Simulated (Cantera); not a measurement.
Cantera with NASA thermochemical tables; ideal gases at 1 bar, condensed phases pure. Values are per mole of reaction as written; species without (g) are pure solids or liquids, kept so even where they would boil at 1 bar.

6 B + 2 N₂O(g) → 4 BN + B₂O₂(g), with ΔH° = -1622.9 kJ and ΔS° = -173.3 J/K at 300 K.

How far is the shortcut ΔG° ≈ ΔH°(300 K) − T·ΔS°(300 K) from the full temperature-dependent value at 1325, 1375, 1425, 1475, 1525, 1575, 1625, 1675 K?


| T (K) | shortcut (kJ) | full (kJ) | difference (kJ) | difference in log10 K |
|---|---|---|---|---|
| 1325 | -1393.3 | -1383.7 | -9.6 | 0.38 |
| 1375 | -1384.7 | -1374.4 | -10.3 | 0.39 |
| 1425 | -1376.0 | -1365.0 | -11.0 | 0.40 |
| 1475 | -1367.3 | -1355.6 | -11.7 | 0.41 |
| 1525 | -1358.7 | -1346.2 | -12.4 | 0.43 |
| 1575 | -1350.0 | -1336.8 | -13.2 | 0.44 |
| 1625 | -1341.3 | -1327.4 | -13.9 | 0.45 |
| 1675 | -1332.7 | -1318.0 | -14.7 | 0.46 |
The shortcut ignores the heat-capacity change of the reaction.
